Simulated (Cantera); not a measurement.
Charge: 1 mol CHF₃, 0.028 mol CH₄, held at 850 K and 0.520 bar.

Cantera equilibrium calculation (NASA polynomials, part measured and part estimated; ideal gas, pure solids and liquids). Candidate condensed phases: C, C₆H₆, C₇H₈, C₈H₁₈; 95 gas species. Condensed phases not in the tables: fluorocarbon polymer. Gases not in the tables: C₂F₆ and larger saturated fluorocarbons. Equilibrium is a limit: real reactors are often held back by kinetics, nucleation or transport.

Base state: HF 0.702, CF₄ 0.298, H₂F₂ 1.88e-5 (mole fractions); condensed: C(graphite).

Q: What changes in the equilibrium state with this change: CHF₃ replaced by c-C₄F₈?

A: 
| species | before | after |
|---|---|---|
| CF₄ | 0.298 | 0.946 |
| HF | 0.702 | 0.0537 |
| H₂F₂ | 1.88e-5 | 1.10e-7 |
| C(graphite), mol | 0.556 | 2.06 |
The feed counts by its element totals alone.
